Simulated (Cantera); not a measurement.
A perfectly stirred reactor is fed with C₂H₆ : O₂ : N₂ = 1 : 6.6 : 24.8 (molar parts), at 10.0 bar; it is adiabatic with a 498 K inlet, and is followed from long to short residence time, starting on the burning branch (τ in s: 0.11, 0.035, 0.011, 0.0035, 0.0011, 0.00035, 0.00011, 3.5e-05, 1.1e-05).

Model: GRI-Mech 3.0 (53 species, 325 reactions), integrated in Cantera.

Question: Predict: blow-out, bracketed by the residence times tried; x(C₂H₆) at τ = 0.110 s; x(O₂) at τ = 0.110 s; x(H) at τ = 0.110 s; x(O) at τ = 0.110 s; x(CH₂) at τ = 0.110 s; x(C₂H₆) at τ = 1.10 ms; x(O₂) at τ = 1.10 ms; x(H) at τ = 1.10 ms; x(O) at τ = 1.10 ms; x(CH₂) at τ = 1.10 ms.

Answer: 
```json
{
 "blow_out_bracketed_by_the_residence_times_tried": "burning at 0.350 ms, out at 0.110 ms",
 "x(C₂H₆) at τ = 0.110 s": "6.56e-7",
 "x(O₂) at τ = 0.110 s": "0.0942",
 "x(H) at τ = 0.110 s": "3.27e-7",
 "x(O) at τ = 0.110 s": "1.09e-5",
 "x(CH₂) at τ = 0.110 s": "1.00e-9",
 "x(C₂H₆) at τ = 1.10 ms": "2.11e-5",
 "x(O₂) at τ = 1.10 ms": "0.0955",
 "x(H) at τ = 1.10 ms": "1.73e-5",
 "x(O) at τ = 1.10 ms": "0.000127",
 "x(CH₂) at τ = 1.10 ms": "8.29e-8"
}
```
